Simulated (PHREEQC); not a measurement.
Part of a PHREEQC output (ion-association model, wateq4f.dat) (species under 1e-09 mol/kgw left out):

```
Initial solution 1.

-----------------------------Solution composition------------------------------

	Elements           Molality       Moles

	As(3)             1.000e-03   1.000e-03
	Na                2.000e-03   2.000e-03

----------------------------Description of solution----------------------------

                                       pH  =   9.432      Charge balance
                                       pe  =   4.000
                        Activity of water  =   1.000
                 Ionic strength (mol/kgw)  =   2.000e-03
                       Mass of water (kg)  =   1.000e+00
                 Total alkalinity (eq/kg)  =   2.000e-03
                       Temperature (°C)  =  90.00
                  Electrical balance (eq)  =  -2.297e-15
 Percent error, 100*(Cat-|An|)/(Cat+|An|)  =  -0.00
                               Iterations  =   8
                                  Total H  = 1.110156e+02
                                  Total O  = 5.551028e+01

----------------------------Distribution of species----------------------------

                                               Log       Log       Log    mole V
   Species          Molality    Activity  Molality  Activity     Gamma  cm³/mol

   OH-             1.063e-03   1.004e-03    -2.973    -2.998    -0.025     (0)
   H2O             5.551e+01   9.999e-01     1.744    -0.000     0.000     18.66
As(3)         1.000e-03
   H2AsO3-         9.367e-04   8.849e-04    -3.028    -3.053    -0.025     (0)
   H3AsO3          6.324e-05   6.327e-05    -4.199    -4.199     0.000     (0)
   HAsO3-2         5.987e-08   4.769e-08    -7.223    -7.322    -0.099     (0)
Na            2.000e-03
   Na+             2.000e-03   1.890e-03    -2.699    -2.723    -0.025     (0)

------------------------------Saturation indices-------------------------------

  Phase               SI** log IAP   log K(363 K,   1 atm)

  Arsenolite       -7.96     -8.40   -0.44  As2O3
  As_native       -35.57    -44.50   -8.92  As
  Claudetite       -7.95     -8.40   -0.45  As2O3
  H2(g)           -26.86    -30.25   -3.38  H2
  H2O(g)           -0.13     -0.00    0.13  H2O
  O2(g)           -11.55    -14.67   -3.11  O2

**For a gas, SI = log10(fugacity). Fugacity = pressure * phi / 1 atm.
  For ideal gases, phi = 1.
```

**Question.** What share of the As does its main species hold, and what mean charge does dissolved As carry?

**Answer.** H2AsO3- holds 94 % of the As; over all its species the charge per As is -0.94.

Precipitation was switched off in this run. Species that the database lacks are ignored. Constants without temperature data keep their 25 °C values here. Rows of some solids may be left out of the saturation table. The pe isn't typed and stays at its default of 4, so the indices of metals, sulfur and redox gases mean little. Solids whose constants lack an enthalpy keep their 25 °C log K in the table.
